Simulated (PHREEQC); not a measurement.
Model water analysis in mg/kgw, 67 °C, pH 7.42, pe 11.2:

| constituent | mg/kgw |
|---|---|
| Na | 2630 |
| K | 392 |
| Ca | 19 |
| Mg | 289 |
| Cl | 4510 |
| S(6) as SO4 | 872 |
| Alkalinity as HCO3 | 152 |
| Ba | 2.75 |
| Pb | 7.38 |
| Si as SiO2 | 0.961 |
| B | 4.09 |

Valence states are taken as typed.

Model: ion-association model, phreeqc.dat, run in PHREEQC.

This is a speciation only: nothing precipitates in the calculation.

Task: Estimate the ionic strength, charge-balance error.

Result: ionic strength 0.156 mol/kgw; charge-balance error 0.5 %.

Task: In which forms is Pb present?

Result: PbCO3 71 %, PbCl+ 17 %, Pb+2 4.7 %, PbHCO3+ 2.3 %, Pb(CO3)2-2 1.9 %, PbSO4 1.1 % of the Pb.

The solution is supersaturated, for example in Pb(OH)2, Barite, so a real one may precipitate; this is no full list. Away from 25 °C the constants follow the database's enthalpies or fits; those with neither stay at their 25 °C values.
